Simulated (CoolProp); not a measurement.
The fluid at 293.15 K and 0.326 MPa expands adiabatically to 0.0459 MPa with isentropic efficiency 0.7. The same conditions are run with several fluids, on thermodynamics alone (safety and materials aside).

Model: reference Helmholtz-energy equation of state of each fluid (R1234ze(E): Thol 2016; dry air: Lemmon 2000; CH3F (R41): Lemmon 2006; R143a: Lemmon and Jacobsen 2000), in CoolProp. Blends and air are pseudo-pure fits.

| fluid | work (kJ/kg) | final temperature (K) | final density (kg/m³) |
|---|---|---|---|
| R1234ze(E) | 25.5 | (withheld) | (withheld) |
| dry air | (withheld) | (withheld) | 0.782 |
| CH3F (R41) | 76.9 | (withheld) | (withheld) |
| R143a | 34.2 | (withheld) | 1.90 |

Q: Some entries are withheld; supply them.

A: 
- R1234ze(E), final temperature (K): 256.5
- R1234ze(E), final density (kg/m³): 2.50
- dry air, work (kJ/kg): 88.2
- dry air, final temperature (K): 204.7
- CH3F (R41), final temperature (K): 215.3
- CH3F (R41), final density (kg/m³): 0.884
- R143a, final temperature (K): 248.5
